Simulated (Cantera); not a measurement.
A closed system holds: 1 mol C₃H₈, 0.36 mol NH₃, 4.7 mol H₂, 2.8 mol H₂O, held at 9000 Torr.

Cantera equilibrium calculation (NASA polynomials, part measured and part estimated; ideal gas, pure solids and liquids). Candidate condensed phases: C, C₆H₆, C₇H₈, C₈H₁₈, H₂O; 136 gas species. Kinetics and transport are ignored. All values below are at 877 °C.

Base state: H₂ 0.683, CO 0.129, CH₄ 0.0948, H₂O 0.0684, N₂ 0.0140, CO₂ 0.0109, NH₃ 0.000195 (mole fractions); condensed: gas only.

Q: What changes in the equilibrium state with this change: C₃H₈ replaced by C?

A: 
```csv
species,before,after
H₂,0.683,0.667
H₂O,0.0684,0.201
CO,0.129,0.0755
CH₄,0.0948,0.0176
CO₂,0.0109,0.0191
N₂,0.0140,0.0201
NH₃,0.000195,0.000226
```

Q: What changes in the equilibrium state with this change: H₂O from 2.8 to 0.19 mol?

A: 
```csv
species,before,after
H₂,0.683,0.783
CH₄,0.0948,0.172
N₂,0.0140,0.0215
CO,0.129,0.0157
CO₂,0.0109,0.000117
H₂O,0.0684,0.00692
C₂H₆,7.36e-6,2.12e-5
NH₃,0.000195,0.000297
"C(graphite), mol",0,1.44
```
